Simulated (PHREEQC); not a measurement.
A solution holds 1.9 mol/kgw MgSO4 and 0.0018 mol/kgw H4SiO4, at 50 °C. Closed to the air; pH follows from the charge balance.

Model: Pitzer model, pitzer.dat, run in PHREEQC.

Q: Give the saturation index SI = log(IAP/K) of Hexahydrite (MgSO4:6H2O), SiO2(a) (SiO2), Kieserite (MgSO4:H2O), Epsomite (MgSO4:7H2O), before anything precipitates. Which could form?

A: Hexahydrite -0.73; SiO2(a) +0.00; Kieserite -1.51; Epsomite -0.69. All of them are undersaturated. (pH 5.79.)

In brines, pH and single-ion activities rest on the MacInnes convention. Constants without temperature data keep their 25 °C values here.
